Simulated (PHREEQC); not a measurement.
Part of a PHREEQC output (ion-association model, wateq4f.dat) (species under 1e-09 mol/kgw left out):

```
Initial solution 1.

-----------------------------Solution composition------------------------------

	Elements           Molality       Moles

	As(5)             9.300e-03   9.300e-03
	Cl                4.207e-01   4.207e-01
	Fe(3)             1.400e-01   1.400e-01

----------------------------Description of solution----------------------------

                                       pH  =   1.839      Charge balance
                                       pe  =   4.000
                        Activity of water  =   0.992
                 Ionic strength (mol/kgw)  =   5.153e-01
                       Mass of water (kg)  =   1.000e+00
                 Total alkalinity (eq/kg)  =  -2.900e-01
                       Temperature (°C)  =  20.00
                  Electrical balance (eq)  =  -1.720e-11
 Percent error, 100*(Cat-|An|)/(Cat+|An|)  =  -0.00
                               Iterations  =  13
                                  Total H  = 1.110708e+02
                                  Total O  = 5.555829e+01

----------------------------Distribution of species----------------------------

                                               Log       Log       Log    mole V
   Species          Molality    Activity  Molality  Activity     Gamma  cm³/mol

   H+              1.895e-02   1.449e-02    -1.722    -1.839    -0.116      0.00
   H2O             5.551e+01   9.920e-01     1.744    -0.003     0.000     18.05
As(5)         9.300e-03
   H3AsO4          5.979e-03   6.732e-03    -2.223    -2.172     0.052     (0)
   H2AsO4-         3.321e-03   2.444e-03    -2.479    -2.612    -0.133     (0)
   HAsO4-2         3.891e-08   1.141e-08    -7.410    -7.943    -0.533     (0)
Cl            4.207e-01
   Cl-             3.067e-01   1.974e-01    -0.513    -0.705    -0.191     (0)
   FeCl+2          7.052e-02   1.517e-02    -1.152    -1.819    -0.667     (0)
   FeCl2+          2.135e-02   1.572e-02    -1.671    -1.804    -0.133     (0)
   FeCl3           2.755e-04   3.102e-04    -3.560    -3.508     0.052     (0)
Fe(3)         1.400e-01
   FeCl+2          7.052e-02   1.517e-02    -1.152    -1.819    -0.667     (0)
   Fe+3            3.341e-02   2.990e-03    -1.476    -2.524    -1.048     (0)
   FeCl2+          2.135e-02   1.572e-02    -1.671    -1.804    -0.133     (0)
   FeOH+2          4.554e-03   9.796e-04    -2.342    -3.009    -0.667     (0)
   Fe2(OH)2+4      4.304e-03   3.187e-05    -2.366    -4.497    -2.131     (0)
   Fe3(OH)4+5      4.157e-04   1.949e-07    -3.381    -6.710    -3.329     (0)
   FeCl3           2.755e-04   3.102e-04    -3.560    -3.508     0.052     (0)
   Fe(OH)2+        2.646e-05   1.831e-05    -4.577    -4.737    -0.160     (0)

------------------------------Saturation indices-------------------------------

  Phase               SI** log IAP   log K(293 K,   1 atm)

  As2O5(cr)       -12.66     -4.33    8.32  As2O5
  Fe(OH)2.7Cl.3     5.26      2.22   -3.04  Fe(OH)2.7Cl0.3
  Fe(OH)3(a)       -1.91      2.98    4.89  Fe(OH)3
  Goethite          3.80      2.99   -0.82  FeOOH
  H2(g)           -11.68    -14.81   -3.13  H2
  H2O(g)           -1.65     -0.00    1.64  H2O
  Hematite          9.60      5.97   -3.62  Fe2O3
  Maghemite        -0.41      5.97    6.39  Fe2O3
  O2(g)           -61.56    -64.42   -2.85  O2
  Scorodite        -0.09    -20.34  -20.25  FeAsO4:2H2O

**For a gas, SI = log10(fugacity). Fugacity = pressure * phi / 1 atm.
  For ideal gases, phi = 1.
```

Question: What share of the Cl does its main species hold, and what mean charge does dissolved Cl carry?

Answer: Cl- holds 73 % of the Cl; over all its species the charge per Cl is -0.34.

This is a speciation only: nothing precipitates in the calculation. Examples of supersaturated solids here: Hematite (slow to form), Goethite (slow to form). Others may be too. The database's scorodite may be far more soluble than the real mineral, and it has no iron arsenate complexes; the constant wasn't checked at its source. Rows of some solids may be left out of the saturation table. The pe isn't typed and stays at its default of 4, so the indices of metals, sulfur and redox gases mean little.
